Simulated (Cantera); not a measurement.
Source: NASA polynomial tables (part measured, part estimated), evaluated in Cantera. Values are per mole of reaction as written; species without (g) are pure solids or liquids, kept so even where they would boil at 1 bar. VO: taken at fixed stoichiometry.

2 VO + 3 OH(g) = V₂O₅ + 3 H(g)

| T (K) | ΔH° (kJ) | ΔS° (J/K) | ΔG° (kJ) | log10 K |
|---|---|---|---|---|
| 1098 | -60.1 | -46.0 | -9.6 | 0.46 |
| 1198 | ? | ? | ? | ? |
| 1298 | -53.9 | -40.8 | -1.0 | 0.04 |
| 1398 | ? | ? | ? | ? |
| 1498 | -49.5 | -37.6 | 6.8 | -0.24 |
| 1598 | ? | ? | ? | ? |
| 1698 | -46.9 | -35.9 | 14.2 | -0.44 |
| 1798 | ? | ? | ? | ? |

Problem. Fill in the missing entries.

Solution. 
- 1198, ΔH° (kJ): -56.8
- 1198, ΔS° (J/K): -43.1
- 1198, ΔG° (kJ): -5.2
- 1198, log10 K: 0.23
- 1398, ΔH° (kJ): -51.5
- 1398, ΔS° (J/K): -39.0
- 1398, ΔG° (kJ): 3.0
- 1398, log10 K: -0.11
- 1598, ΔH° (kJ): -48.0
- 1598, ΔS° (J/K): -36.6
- 1598, ΔG° (kJ): 10.5
- 1598, log10 K: -0.34
- 1798, ΔH° (kJ): -46.1
- 1798, ΔS° (J/K): -35.5
- 1798, ΔG° (kJ): 17.7
- 1798, log10 K: -0.52
